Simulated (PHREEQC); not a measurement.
Part of a PHREEQC output (ion-association model, wateq4f.dat) (species under 1e-09 mol/kgw left out):

```
Initial solution 1.

-----------------------------Solution composition------------------------------

	Elements           Molality       Moles

	Al                4.200e-03   4.200e-03
	Cl                6.243e-02   6.243e-02
	Na                4.300e-04   4.300e-04
	S(6)              6.300e-03   6.300e-03
	Zn                3.100e-02   3.100e-02

----------------------------Description of solution----------------------------

                                       pH  =   4.018      Charge balance
                                       pe  =   4.000
                        Activity of water  =   0.998
                 Ionic strength (mol/kgw)  =   1.024e-01
                       Mass of water (kg)  =   1.000e+00
                 Total alkalinity (eq/kg)  =  -2.436e-15
                       Temperature (°C)  =  25.00
                  Electrical balance (eq)  =   1.875e-14
 Percent error, 100*(Cat-|An|)/(Cat+|An|)  =   0.00
                               Iterations  =  11
                                  Total H  = 1.110127e+02
                                  Total O  = 5.553154e+01

----------------------------Distribution of species----------------------------

                                               Log       Log       Log    mole V
   Species          Molality    Activity  Molality  Activity     Gamma  cm³/mol

   H+              1.163e-04   9.587e-05    -3.934    -4.018    -0.084      0.00
   H2O             5.551e+01   9.983e-01     1.744    -0.001     0.000     18.07
Al            4.200e-03
   Al+3            2.471e-03   4.345e-04    -2.607    -3.362    -0.755     (0)
   AlSO4+          1.564e-03   1.211e-03    -2.806    -2.917    -0.111     (0)
   AlOH+2          1.173e-04   4.495e-05    -3.931    -4.347    -0.416     (0)
   Al(SO4)2-       4.359e-05   3.378e-05    -4.361    -4.471    -0.111     (0)
   Al(OH)2+        4.662e-06   3.668e-06    -5.331    -5.436    -0.104     (0)
   AlHSO4+2        2.784e-08   1.030e-08    -7.555    -7.987    -0.432     (0)
   Al(OH)3         5.497e-09   5.628e-09    -8.260    -8.250     0.010     (0)
Cl            6.243e-02
   Cl-             6.055e-02   4.617e-02    -1.218    -1.336    -0.118     (0)
   ZnCl+           1.738e-03   1.334e-03    -2.760    -2.875    -0.115     (0)
   ZnCl2           6.298e-05   6.449e-05    -4.201    -4.191     0.010     (0)
   ZnCl3-          4.352e-06   3.341e-06    -5.361    -5.476    -0.115     (0)
   ZnCl4-2         2.071e-07   7.730e-08    -6.684    -7.112    -0.428     (0)
   ZnOHCl          1.669e-07   1.709e-07    -6.778    -6.767     0.010     (0)
Na            4.300e-04
   Na+             4.281e-04   3.345e-04    -3.368    -3.476    -0.107     (0)
   NaSO4-          1.878e-06   1.478e-06    -5.726    -5.830    -0.104     (0)
S(6)          6.300e-03
   SO4-2           2.384e-03   8.816e-04    -2.623    -3.055    -0.432     (0)
   ZnSO4           2.167e-03   2.218e-03    -2.664    -2.654     0.010     (0)
   AlSO4+          1.564e-03   1.211e-03    -2.806    -2.917    -0.111     (0)
   Al(SO4)2-       4.359e-05   3.378e-05    -4.361    -4.471    -0.111     (0)
   Zn(SO4)2-2      4.298e-05   1.590e-05    -4.367    -4.799    -0.432     (0)
   HSO4-           1.061e-05   8.218e-06    -4.974    -5.085    -0.111     (0)
   NaSO4-          1.878e-06   1.478e-06    -5.726    -5.830    -0.104     (0)
   AlHSO4+2        2.784e-08   1.030e-08    -7.555    -7.987    -0.432     (0)
Zn            3.100e-02
   Zn+2            2.698e-02   1.073e-02    -1.569    -1.969    -0.400     (0)
   ZnSO4           2.167e-03   2.218e-03    -2.664    -2.654     0.010     (0)
   ZnCl+           1.738e-03   1.334e-03    -2.760    -2.875    -0.115     (0)
   ZnCl2           6.298e-05   6.449e-05    -4.201    -4.191     0.010     (0)
   Zn(SO4)2-2      4.298e-05   1.590e-05    -4.367    -4.799    -0.432     (0)
   ZnCl3-          4.352e-06   3.341e-06    -5.361    -5.476    -0.115     (0)
   ZnCl4-2         2.071e-07   7.730e-08    -6.684    -7.112    -0.428     (0)
   ZnOHCl          1.669e-07   1.709e-07    -6.778    -6.767     0.010     (0)
   ZnOH+           1.572e-07   1.226e-07    -6.804    -6.912    -0.108     (0)

------------------------------Saturation indices-------------------------------

  Phase               SI** log IAP   log K(298 K,   1 atm)

  Al(OH)3(a)       -2.11      8.69   10.80  Al(OH)3
  Basaluminite      0.97     23.67   22.70  Al4(OH)10SO4
  Bianchite        -3.26     -5.03   -1.76  ZnSO4:6H2O
  Boehmite          0.11      8.69    8.58  AlOOH
  Diaspore          1.81      8.69    6.88  AlOOH
  Gibbsite          0.58      8.69    8.11  Al(OH)3
  Goslarite        -3.07     -5.03   -1.96  ZnSO4:7H2O
  H2(g)           -16.04    -19.19   -3.15  H2
  H2O(g)           -1.51     -0.00    1.51  H2O
  Halite           -6.39     -4.81    1.58  NaCl
  Jurbanite         0.83     -2.40   -3.23  AlOHSO4
  Mirabilite       -8.90    -10.01   -1.11  Na2SO4:10H2O
  O2(g)           -51.12    -54.01   -2.89  O2
  Thenardite       -9.83    -10.01   -0.18  Na2SO4
  Zincite(c)       -5.07      6.07   11.14  ZnO
  Zincosite        -8.03     -5.02    3.01  ZnSO4
  Zn(OH)2-a        -6.38      6.07   12.45  Zn(OH)2
  Zn(OH)2-b        -5.68      6.07   11.75  Zn(OH)2
  Zn(OH)2-c        -6.13      6.07   12.20  Zn(OH)2
  Zn(OH)2-e        -5.43      6.07   11.50  Zn(OH)2
  Zn(OH)2-g        -5.64      6.07   11.71  Zn(OH)2
  Zn2(OH)2SO4      -6.46      1.04    7.50  Zn2(OH)2SO4
  Zn2(OH)3Cl       -8.42      6.78   15.20  Zn2(OH)3Cl
  Zn3O(SO4)2      -23.00     -3.98   19.02  ZnO:2ZnSO4
  Zn4(OH)6SO4     -15.23     13.17   28.40  Zn4(OH)6SO4
  Zn5(OH)8Cl2     -18.88     19.62   38.50  Zn5(OH)8Cl2
  ZnCl2           -11.67     -4.64    7.03  ZnCl2
  ZnMetal         -35.73     -9.97   25.76  Zn
  ZnO(a)           -5.24      6.07   11.31  ZnO
  ZnSO4:H2O        -4.45     -5.02   -0.57  ZnSO4:H2O

**For a gas, SI = log10(fugacity). Fugacity = pressure * phi / 1 atm.
  For ideal gases, phi = 1.
```

What share of the Al does its main species hold, and what mean charge does dissolved Al carry?

Al+3 holds 59 % of the Al; over all its species the charge per Al is 2.18.

No solid was allowed to form. Saturation is exceeded, for instance for Basaluminite, Gibbsite (slow to form); the values hold only as long as no solid forms. Rows of some solids may be left out of the saturation table. The pe isn't typed and stays at its default of 4, so the indices of metals, sulfur and redox gases mean little.
